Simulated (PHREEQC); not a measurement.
Part of a PHREEQC output (ion-association model, phreeqc.dat) (species under 1e-09 mol/kgw left out):

```
Initial solution 1.

-----------------------------Solution composition------------------------------

	Elements           Molality       Moles

	Ca                2.495e-03   2.495e-03
	Cl                1.323e-03   1.323e-03
	Fe(3)             2.059e-06   2.059e-06
	K                 1.800e-04   1.800e-04
	Mg                3.994e-06   3.994e-06
	Na                1.801e-03   1.801e-03
	S(6)              2.988e-03   2.988e-03

----------------------------Description of solution----------------------------

                                       pH  =   3.930
                                       pe  =   8.100
    Specific Conductance (µS/cm,  10°C)  = 551
                        Density (g/cm³)  =   1.00017
                               Volume (L)  =   1.00032
                        Activity of water  =   1.000
                 Ionic strength (mol/kgw)  =   1.112e-02
                       Mass of water (kg)  =   1.000e+00
                 Total alkalinity (eq/kg)  =  -1.466e-04
                       Temperature (°C)  =  10.00
                  Electrical balance (eq)  =  -1.705e-04
 Percent error, 100*(Cat-|An|)/(Cat+|An|)  =  -1.33
                               Iterations  =   4
                                  Total H  = 1.110126e+02
                                  Total O  = 5.551817e+01

----------------------------Distribution of species----------------------------

                                               Log       Log       Log    mole V
   Species          Molality    Activity  Molality  Activity     Gamma  cm³/mol

   H+              1.289e-04   1.175e-04    -3.890    -3.930    -0.040      0.00
   H2O             5.551e+01   9.999e-01     1.744    -0.000     0.000     18.02
Ca            2.495e-03
   Ca+2            2.117e-03   1.407e-03    -2.674    -2.852    -0.177    -18.24
   CaSO4           3.778e-04   3.788e-04    -3.423    -3.422     0.001      6.79
   CaHSO4+         2.695e-07   2.425e-07    -6.569    -6.615    -0.046     (0)
Cl            1.323e-03
   Cl-             1.323e-03   1.189e-03    -2.878    -2.925    -0.046     17.43
Fe(3)         2.059e-06
   Fe(OH)2+        8.757e-07   7.908e-07    -6.058    -6.102    -0.044     (0)
   FeOH+2          7.718e-07   5.108e-07    -6.113    -6.292    -0.179     (0)
   FeSO4+          3.441e-07   3.104e-07    -6.463    -6.508    -0.045     (0)
   Fe+3            5.408e-08   2.356e-08    -7.267    -7.628    -0.361     (0)
   Fe(SO4)2-       1.209e-08   1.088e-08    -7.918    -7.963    -0.046     (0)
K             1.800e-04
   K+              1.784e-04   1.602e-04    -3.749    -3.795    -0.047      8.45
   KSO4-           1.613e-06   1.457e-06    -5.792    -5.837    -0.044     33.59
Mg            3.994e-06
   Mg+2            3.392e-06   2.270e-06    -5.470    -5.644    -0.174    -21.04
   MgSO4           6.022e-07   6.038e-07    -6.220    -6.219     0.001      5.12
Na            1.801e-03
   Na+             1.787e-03   1.611e-03    -2.748    -2.793    -0.045     -2.37
   NaSO4-          1.378e-05   1.245e-05    -4.861    -4.905    -0.044     14.54
S(6)          2.988e-03
   SO4-2           2.577e-03   1.704e-03    -2.589    -2.768    -0.180     11.98
   CaSO4           3.778e-04   3.788e-04    -3.423    -3.422     0.001      6.79
   HSO4-           1.593e-05   1.434e-05    -4.798    -4.844    -0.046     38.95
   NaSO4-          1.378e-05   1.245e-05    -4.861    -4.905    -0.044     14.54
   KSO4-           1.613e-06   1.457e-06    -5.792    -5.837    -0.044     33.59
   MgSO4           6.022e-07   6.038e-07    -6.220    -6.219     0.001      5.12
   FeSO4+          3.441e-07   3.104e-07    -6.463    -6.508    -0.045     (0)
   CaHSO4+         2.695e-07   2.425e-07    -6.569    -6.615    -0.046     (0)
   Fe(SO4)2-       1.209e-08   1.088e-08    -7.918    -7.963    -0.046     (0)

------------------------------Saturation indices-------------------------------

  Phase               SI** log IAP   log K(283 K,   1 atm)

  Fe(OH)3(a)       -0.73      4.16    4.89  Fe(OH)3
  Goethite          4.60      4.16   -0.44  FeOOH
  Gypsum           -1.03     -5.62   -4.59  CaSO4:2H2O
  H2(g)           -24.09    -27.14   -3.05  H2
  H2O(g)           -1.91     -0.00    1.91  H2O
  Halite           -7.28     -5.72    1.56  NaCl
  Hematite         11.13      8.32   -2.81  Fe2O3
  Jarosite-K       -0.64     -8.64   -8.00  KFe3(SO4)2(OH)6
  O2(g)           -40.43    -43.19   -2.77  O2
  Sylvite          -7.54     -6.72    0.82  KCl

**For a gas, SI = log10(fugacity). Fugacity = pressure * phi / 1 atm.
  For ideal gases, phi = 1.
```

**Question.** What share of the Mg does its main species hold, and what mean charge does dissolved Mg carry?

**Answer.** Mg+2 holds 85 % of the Mg; over all its species the charge per Mg is 1.70.

This is a speciation only: nothing precipitates in the calculation. Saturation is exceeded, for instance for Hematite (slow to form), Goethite (slow to form); the values hold only as long as no solid forms. Constants without temperature data keep their 25 °C values here. Rows of some solids may be left out of the saturation table. Solids whose constants lack an enthalpy keep their 25 °C log K in the table.
